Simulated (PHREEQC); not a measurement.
Predominance of Cd at 25 °C: total Cd 1e-05 mol/kgw, in an inert sodium salt; pH is set by adding NaOH or an inert acid, and the ionic strength runs from 0.0011 to 0.53 mol/kgw over the map. No CO2 enters from the air. The second axis is log10 of total C(4) in mol/kgw; Cd is present as Cd, under 0.21 atm of O2. The run lets Cd(OH)2, Otavite precipitate or redissolve, and no other solid.  Each point names the form that holds most of the Cd.

Computed with PHREEQC (ion-association model, wateq4f.dat).

```
log total C(4) | pH from 4 to 13 in steps of 0.56
    -1 | 22221111111111333
 -1.33 | 22221111111111333
 -1.67 | 22221111111111333
    -2 | 22221111111111333
 -2.33 | 22222111111111333
 -2.67 | 22222111111111333
    -3 | 22222111111113333
 -3.33 | 22222211111113333
 -3.67 | 22222211111113333
    -4 | 22222221111113333
 -4.33 | 22222222111133333
 -4.67 | 22222222111133333
    -5 | 22222222211333333
```

Key: 1 = Otavite (solid), 2 = Cd+2, 3 = Cd(OH)2 (solid).

Phases and species missing from the database can't appear, and slow reactions may keep a real system off this map.
